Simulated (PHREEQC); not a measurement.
PHREEQC input (ion-association model, wateq4f.dat):

```
SOLUTION 1
  temp 20
  units mol/kgw
  pH 7 charge
  F 0.19
  Cs 0.19
END
```

Output (species under 1e-10 mol/kgw left out):

```
Initial solution 1.

-----------------------------Solution composition------------------------------

	Elements           Molality       Moles

	Cs                1.900e-01   1.900e-01
	F                 1.900e-01   1.900e-01

----------------------------Description of solution----------------------------

                                       pH  =   8.257      Charge balance
                                       pe  =   4.000
                        Activity of water  =   0.994
                 Ionic strength (mol/kgw)  =   1.900e-01
                       Mass of water (kg)  =   1.000e+00
                 Total alkalinity (eq/kg)  =  -3.589e-17
                       Temperature (°C)  =  20.00
                  Electrical balance (eq)  =  -1.198e-15
 Percent error, 100*(Cat-|An|)/(Cat+|An|)  =  -0.00
                               Iterations  =   6
                                  Total H  = 1.110124e+02
                                  Total O  = 5.550622e+01

----------------------------Distribution of species----------------------------

                                               Log       Log       Log    mole V
   Species          Molality    Activity  Molality  Activity     Gamma  cm³/mol

   OH-             1.710e-06   1.219e-06    -5.767    -5.914    -0.147     (0)
   H+              6.909e-09   5.533e-09    -8.161    -8.257    -0.096      0.00
   H2O             5.551e+01   9.935e-01     1.744    -0.003     0.000     18.05
Cs            1.900e-01
   Cs+             1.900e-01   1.426e-01    -0.721    -0.846    -0.125     (0)
F             1.900e-01
   F-              1.900e-01   1.354e-01    -0.721    -0.868    -0.147     (0)
   HF              9.842e-07   1.028e-06    -6.007    -5.988     0.019     (0)
   HF2-            7.188e-07   5.125e-07    -6.143    -6.290    -0.147     (0)

------------------------------Saturation indices-------------------------------

  Phase               SI** log IAP   log K(293 K,   1 atm)

  H2(g)           -24.51    -27.64   -3.13  H2
  H2O(g)           -1.64     -0.00    1.64  H2O
  O2(g)           -35.89    -38.74   -2.85  O2

**For a gas, SI = log10(fugacity). Fugacity = pressure * phi / 1 atm.
  For ideal gases, phi = 1.
```

This is a speciation only: nothing precipitates in the calculation. Complexes and solids missing from the database can't appear. Rows of some solids may be left out of the saturation table. The pe isn't typed and stays at its default of 4, so the indices of metals, sulfur and redox gases mean little.
